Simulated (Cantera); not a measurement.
Si + O2 + H2 (thermal oxidation and active oxidation of silicon)

Charge: 1 mol Si, 0.0035 mol O2, a varied amount of H2, equilibrated at 0.950 bar.

These are equilibrium values from Cantera (NASA tables, ideal gas, pure condensed phases), not measurements of a reactor. Candidate condensed phases: H2O, Si, SiO2; 18 gas species. Mutual solubility and eutectic melting of coexisting phases are not modelled. The tables hold silica as quartz up to 1696 K and as liquid above; real silica turns to tridymite and cristobalite and melts near 1996 K. The numbers say what is thermodynamically allowed, not how fast it happens.

Stable condensed phases:

```
T in °C \ n(H2) in mol
          34 130 230 330 430 520 620 720
   1825    A   A   A   A   A   A   A   A
   1750    A   A   A   A   A   A   A   A
   1675    A   A   A   A   A   A   A   A
   1600    A   A   A   A   A   A   A   A
   1525    A   A   A   A   A   A   A   A
   1450    A   A   A   A   A   A   A   A
   1375    A   A   A   A   A   A   A   A
   1300    A   A   A   A   A   A   A   A
   1225    A   A   A   A   A   A   A   A
   1150    B   A   A   A   A   A   A   A
   1075    B   B   B   A   A   A   A   A
```

A: Si; B: Si + SiO2.
